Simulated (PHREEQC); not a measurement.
Predominance of Fe at 25 °C: total Fe 3e-06 mol/kgw, in an inert sodium salt; pH is set by adding NaOH or an inert acid, and the ionic strength runs from 0.10 to 0.24 mol/kgw over the map. No CO2 enters from the air. The second axis is pe, inside the stability field of water, with full redox equilibrium. Only these solids could form: Goethite, Magnetite.  Each point names the form that holds most of the Fe.

The numbers come from PHREEQC with the ion-association model, wateq4f.dat.

Problem. Which form predominates at each of these points? (1) pH 4, pe -2.5 (Eh -0.15 V); (2) pH 2, pe 8 (Eh 0.47 V); (3) pH 11, pe 3.5 (Eh 0.21 V); (4) pH 13, pe -8.5 (Eh -0.50 V); (5) pH 7, pe 9.5 (Eh 0.56 V).

Solution. (1) Fe+2; (2) Fe+2; (3) Goethite (solid); (4) Magnetite (solid); (5) Goethite (solid).

Phases and species missing from the database can't appear, and slow reactions may keep a real system off this map.  Solid Fe(OH)2 and iron metal are not in the database.
